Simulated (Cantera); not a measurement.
Charge: 1 mol Ti(OiPr)4, a varied amount of NH3, equilibrated at 15.0 Torr.

These are equilibrium values from Cantera (NASA tables, ideal gas, pure condensed phases), not measurements of a reactor. Candidate condensed phases: C, C6H6, C7H8, C8H18, H2O, Ti, TiC, TiN, TiO, TiO2, Ti2O3, Ti3O5, Ti4O7; 139 gas species. The feed counts by its element totals alone. Mutual solubility and eutectic melting of coexisting phases are not modelled. TiN, TiC: taken at fixed stoichiometry. Condensed phases not in the tables: Magnéli phases beyond Ti4O7, solid solutions among these carbides, nitrides and lower oxides. Equilibrium is a limit: real reactors are often held back by kinetics, nucleation or transport.

Stable condensed phases, one row left out:

```
T in °C \ n(NH3) in mol
         4.7 6.4 8.1 9.8  11  13  15  17  18  20  22
   1927    A   A   A   A   A   A   A   A   A   A   A
   1827    A   A   A   A   A   A   A   A   A   A   A
   1727    A   A   A   A   A   A   A   A   A   A   A
   1627    A   A   A   A   A   A   A   A   A   A   A
   1527    A   A   A   A   A   A   A   A   A   A   A
   1427    A   A   A   A   A   A   A   A   A   A   A
   1327    A   A   A   A   A   A   A   A   A   A   A
   1227    A   A   A   A   A   A   A   A   A   A   A
   1127    B   C   C   C   C   C   C   C   C   C   C
    927    C   C   C   C   C   C   C   C   C   C   C
    827    D   D   D   D   E   E   E   E   E   E   C
    727    F   F   F   F   F   F   F   F   F   F   F
```

A: C + TiC; B: C + TiC + TiN; C: C + TiN; D: C + Ti4O7; E: C + TiN + Ti4O7; F: C + TiO2.

Question: Give the row for 1027 °C.

Answer: 4.7: C + TiN; 6.4: C + TiN; 8.1: C + TiN; 9.8: C + TiN; 11: C + TiN; 13: C + TiN; 15: C + TiN; 17: C + TiN; 18: C + TiN; 20: C + TiN; 22: C + TiN.
